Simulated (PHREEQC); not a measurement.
Solution (20 °C): 0.039 mol SrCl2, 4.4e-06 mol CO2 and 0.00019 mol MgSO4 per kg of water. Closed to the air; pH follows from the charge balance.

Model: ion-association model, wateq4f.dat, run in PHREEQC.

Each row changes one thing in this solution. Precipitation was switched off in this run.

| case | pH | SO4-2 (mol/kgw) | SrSO4 (mol/kgw) | MgSO4 (mol/kgw) | HSO4- (mol/kgw) | SrOH+ (mol/kgw) | SI of Celestite (SrSO4) | SI of Epsomite (MgSO4:7H2O) |
|---|---|---|---|---|---|---|---|---|
| as made | 5.91 | 9.78e-5 | 9.17e-5 | 5.19e-7 | 4.92e-9 | 7.84e-10 | +0.33 | -6.42 |
| MgSO4 from 0.00019 to 0.00095 mol/kgw | 5.91 | 0.000488 | 0.000449 | 1.27e-5 | 2.43e-8 | 7.80e-10 | +1.02 | -5.03 |
| 0.00069 mol/kgw PbCl2 added | 5.67 | 9.70e-5 | 9.03e-5 | 5.11e-7 | 8.32e-9 | 4.58e-10 | +0.33 | -6.42 |
| diluted 10-fold with water | 6.56 | 1.45e-5 | 4.43e-6 | 2.43e-8 | 2.56e-10 | 5.24e-10 | -0.99 | -7.75 |
| diluted 100-fold with water | 6.99 | 1.80e-6 | 9.55e-8 | 5.21e-10 | 1.43e-11 | 1.76e-10 | -2.66 | -9.42 |
| CO2 left out | 7.04 | 9.78e-5 | 9.17e-5 | 5.19e-7 | 3.62e-10 | [?] | +0.33 | -6.42 |
| temperature from 20 to 10 °C | [?] | 0.000102 | 8.71e-5 | [?] | 3.89e-9 | 8.71e-10 | +0.37 | -6.31 |

Question: What belongs in the gaps?

Answer: 
- CO2 left out, SrOH+ (mol/kgw): 1.07e-8
- temperature from 20 to 10 °C, pH: 5.95
- temperature from 20 to 10 °C, MgSO4 (mol/kgw): 4.25e-7

Some of these states are supersaturated (in Celestite, for instance). Constants without temperature data keep their 25 °C values here.
